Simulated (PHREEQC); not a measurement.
Part of a PHREEQC output (ion-association model, wateq4f.dat) (species under 1e-09 mol/kgw left out):

```
Initial solution 1.

-----------------------------Solution composition------------------------------

	Elements           Molality       Moles

	C(4)              1.180e-02   1.180e-02
	Cl                2.200e-05   2.200e-05
	Li                2.200e-05   2.200e-05
	Na                1.326e-02   1.326e-02

----------------------------Description of solution----------------------------

                                       pH  =   9.266      Charge balance
                                       pe  =   4.000
                        Activity of water  =   1.000
                 Ionic strength (mol/kgw)  =   1.429e-02
                       Mass of water (kg)  =   1.000e+00
                 Total alkalinity (eq/kg)  =   1.326e-02
                       Total CO2 (mol/kg)  =   1.180e-02
                       Temperature (°C)  =  25.00
                  Electrical balance (eq)  =  -1.418e-14
 Percent error, 100*(Cat-|An|)/(Cat+|An|)  =  -0.00
                               Iterations  =   8
                                  Total H  = 1.110228e+02
                                  Total O  = 5.554163e+01

----------------------------Distribution of species----------------------------

                                               Log       Log       Log    mole V
   Species          Molality    Activity  Molality  Activity     Gamma  cm³/mol

   OH-             2.089e-05   1.846e-05    -4.680    -4.734    -0.054     (0)
   H2O             5.551e+01   9.996e-01     1.744    -0.000     0.000     18.07
C(4)          1.180e-02
   HCO3-           1.028e-02   9.155e-03    -1.988    -2.038    -0.050     (0)
   CO3-2           1.259e-03   7.921e-04    -2.900    -3.101    -0.201     (0)
   NaCO3-          1.913e-04   1.704e-04    -3.718    -3.769    -0.050     (0)
   NaHCO3          5.927e-05   5.947e-05    -4.227    -4.226     0.001     (0)
   CO2             1.113e-05   1.116e-05    -4.954    -4.952     0.001     (0)
Cl            2.200e-05
   Cl-             2.200e-05   1.946e-05    -4.658    -4.711    -0.053     (0)
Li            2.200e-05
   Li+             2.200e-05   1.964e-05    -4.658    -4.707    -0.049     (0)
Na            1.326e-02
   Na+             1.301e-02   1.155e-02    -1.886    -1.937    -0.052     (0)
   NaCO3-          1.913e-04   1.704e-04    -3.718    -3.769    -0.050     (0)
   NaHCO3          5.927e-05   5.947e-05    -4.227    -4.226     0.001     (0)

------------------------------Saturation indices-------------------------------

  Phase               SI** log IAP   log K(298 K,   1 atm)

  CO2(g)           -3.48     -4.95   -1.47  CO2
  H2(g)           -26.53    -29.68   -3.15  H2
  H2O(g)           -1.51     -0.00    1.51  H2O
  Halite           -8.23     -6.65    1.58  NaCl
  Nahcolite        -3.43     -3.98   -0.55  NaHCO3
  Natron           -5.67     -6.98   -1.31  Na2CO3:10H2O
  O2(g)           -30.12    -33.02   -2.89  O2
  Thermonatrite    -7.10     -6.98    0.12  Na2CO3:H2O
  Trona           -10.16    -10.95   -0.80  NaHCO3:Na2CO3:2H2O

**For a gas, SI = log10(fugacity). Fugacity = pressure * phi / 1 atm.
  For ideal gases, phi = 1.
```

### Question
What share of the Na does its main species hold, and what mean charge does dissolved Na carry?

### Answer
Na+ holds 98 % of the Na; over all its species the charge per Na is 0.97.

No solid was allowed to form. Rows of some solids may be left out of the saturation table. The pe isn't typed and stays at its default of 4, so the indices of metals, sulfur and redox gases mean little.
